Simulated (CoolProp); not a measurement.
The fluid at 293.15 K and 2.98 MPa (gas) is heated at constant pressure to 309.1 K. The same conditions are run with several fluids, on thermodynamics alone (safety and materials aside).

Model: reference Helmholtz-energy equation of state of each fluid (CHF3 (R23): Penoncello 2003; ethylene: Smukala 2000; CF4 (R14): Platzer 1990; dry air: Lemmon 2000; C2F6 (R116): Lemmon 2006), in CoolProp. The equations of Platzer and Polt are older, rougher fits. Blends and air are pseudo-pure fits.

| fluid | heat (kJ/kg) | final density (kg/m³) |
|---|---|---|
| CHF3 (R23) | 19.2 | 106 |
| ethylene | 32.2 | 39.0 |
| CF4 (R14) | 12.4 | 113 |
| dry air | 16.8 | 33.7 |
| C2F6 (R116) | 26.8 | 248 |
